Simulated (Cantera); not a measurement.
Input (Python, Cantera) and output of one run.

```python
import numpy as np
import cantera as ct

gas_names = """
    O2 N2
""".split()
cond_names = """
    AL(L) ALN(s) AL2O3(a)
""".split()


# ... load() reads the species with a 1 bar reference pressure and builds the phases ...
species = {s.name: s for s in load("nasa_gas.yaml", gas_names) + load("nasa_condensed.yaml", cond_names)}
T = 1650
g = {n: (s.thermo.h(T) - T * s.thermo.s(T)) / (ct.gas_constant * T * np.log(10)) for n, s in species.items()}
valid = cond_names  # the entries whose range holds T


def stable(la, lb):
    # potentials (over RT ln 10) of the two non-metals from log10 p(O2) and log10 p(N2) in bar
    mu = {}
    mu["O"] = (g["O2"] + la) / 2
    mu["N"] = (g["N2"] + lb) / 2
    cost = {}
    for n in valid:
        c = species[n].composition
        cost[n] = (g[n] - sum(c.get(e, 0) * m for e, m in mu.items())) / c["Al"]
    return min(cost, key=cost.get)


results = []
for lb in [0, -1.2, -2.3, -3.5, -4.7, -5.8, -7, -8.2, -9.3, -10.5, -11.7, -12.8, -14]:
    row = [stable(la, lb) for la in [-27, -25.6, -24.3, -23, -21.6, -20.2, -18.9, -17.5, -16.2, -14.8, -13.5, -12.1, -10.8, -9.4, -8.1, -6.8, -5.4, -4, -2.7, -1.3, 0]]
    results.append(row)
    print(f"{lb:6.1f}  " + " ".join(f"{valid.index(n):x}" for n in row))
print("key: " + ", ".join(f"{i:x} {n}" for i, n in enumerate(valid)))
```

It prints:

```
   0.0  1 1 1 1 1 1 1 2 2 2 2 2 2 2 2 2 2 2 2 2 2
  -1.2  1 1 1 1 1 1 2 2 2 2 2 2 2 2 2 2 2 2 2 2 2
  -2.3  1 1 1 1 1 1 2 2 2 2 2 2 2 2 2 2 2 2 2 2 2
  -3.5  1 1 1 1 1 2 2 2 2 2 2 2 2 2 2 2 2 2 2 2 2
  -4.7  1 1 1 1 2 2 2 2 2 2 2 2 2 2 2 2 2 2 2 2 2
  -5.8  1 1 1 1 2 2 2 2 2 2 2 2 2 2 2 2 2 2 2 2 2
  -7.0  1 1 1 2 2 2 2 2 2 2 2 2 2 2 2 2 2 2 2 2 2
  -8.2  1 1 1 2 2 2 2 2 2 2 2 2 2 2 2 2 2 2 2 2 2
  -9.3  0 0 0 2 2 2 2 2 2 2 2 2 2 2 2 2 2 2 2 2 2
 -10.5  0 0 0 2 2 2 2 2 2 2 2 2 2 2 2 2 2 2 2 2 2
 -11.7  0 0 0 2 2 2 2 2 2 2 2 2 2 2 2 2 2 2 2 2 2
 -12.8  0 0 0 2 2 2 2 2 2 2 2 2 2 2 2 2 2 2 2 2 2
 -14.0  0 0 0 2 2 2 2 2 2 2 2 2 2 2 2 2 2 2 2 2 2
key: 0 AL(L), 1 ALN(s), 2 AL2O3(a)
```

Source: NASA polynomial tables (part measured, part estimated), evaluated in Cantera.
